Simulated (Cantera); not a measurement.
Input (Python, Cantera) and output of one run.

```python
import numpy as np
import cantera as ct

gas_names = [...]  # 91 gases of nasa_gas.yaml made of C, Cl, H
cond_names = """
    C(gr) C6H6(L) C7H8(L) C8H18(L),n-octa
""".split()


# ... load() reads the species with a 1 bar reference pressure and builds the phases ...
atoms = {
    'CCl4': {'C': 1, 'CL': 4},
    'HCl': {'H': 1, 'CL': 1},
    'H2': {'H': 2},
    'CH4': {'C': 1, 'H': 4},
}
top_T = {'C(gr)': 4500}  # K; cautious upper limits of use, not melting points


# ... equilibrate(T, P, feed) seeds the gas with the atoms and calls Mixture.equilibrate('TP', solver="vcs", rtol=1e-11, max_steps=5000) ...
results = []
feed = {'CCl4': 1, 'HCl': 0.27, 'H2': 0.37, 'CH4': 0.06}  # mol
P = 133.322  # Pa
for T in [698, 798, 898, 998, 1098, 1198, 1298, 1398, 1498, 1598, 1698, 1798, 1898, 1998]:
    mix = equilibrate(T, P, feed)
    results.append((T, P, feed, dict(zip(mix.species_names, mix.species_moles))))

top = {s: max(r[3][s] / sum(r[3][g] for g in gas_names) for r in results) for s in gas_names}
cols = sorted((s for s in top if top[s] > 1e-06), key=lambda s: -top[s])[:8]
seen = [c for c in cond_names if any(r[3].get(c, 0) > 1e-12 for r in results)]
print("log10 of partial pressures in bar; condensed amounts in mol")
print(f"{'T/K':>10s}" + "".join(f"{s[:9]:>10s}" for s in cols + seen))
for T, P, feed, n in results:
    ng = sum(n[g] for g in gas_names)
    print(f"{T:10.4g}" + "".join(f"{np.log10(max(n[s] / ng * P / 1e5, 1e-99)):10.3f}" for s in cols)
          + "".join(f"{n.get(c, 0):10.4g}" for c in seen))
```

Result:

```
log10 of partial pressures in bar; condensed amounts in mol
       T/K        CL       CL2       HCL         H      CCL4        H2     C2CL2     C(gr)
       698    -7.775    -3.137    -3.219   -22.683    -6.387   -18.076   -16.708     1.059
       798    -6.618    -3.137    -3.219   -19.734    -7.245   -16.319   -14.709      1.06
       898    -5.716    -3.138    -3.219   -17.435    -7.908   -14.948   -13.155      1.06
       998    -4.995    -3.142    -3.221   -15.592    -8.439   -13.849   -11.915      1.06
      1098    -4.408    -3.155    -3.226   -14.079    -8.891   -12.944   -10.911      1.06
      1198    -3.932    -3.195    -3.239   -12.810    -9.319   -12.179   -10.103      1.06
      1298    -3.558    -3.288    -3.267   -11.722    -9.799   -11.505    -9.479      1.06
      1398    -3.291    -3.476    -3.312   -10.754   -10.426   -10.859    -9.053      1.06
      1498    -3.135    -3.791    -3.359    -9.847   -11.268   -10.165    -8.836      1.06
      1598    -3.065    -4.201    -3.389    -8.973   -12.275    -9.399    -8.781      1.06
      1698    -3.039    -4.637    -3.401    -8.151   -13.309    -8.621    -8.807      1.06
      1798    -3.031    -5.053    -3.406    -7.398   -14.284    -7.889    -8.859      1.06
      1898    -3.028    -5.435    -3.408    -6.716   -15.175    -7.219    -8.916      1.06
      1998    -3.026    -5.782    -3.410    -6.101   -15.983    -6.612    -8.971      1.06
```

Method: chemical equilibrium by Gibbs-energy minimisation in Cantera with the NASA 1993 tables (ideal gas, pure condensed phases). Gases not in the tables: chlorinated aromatics.
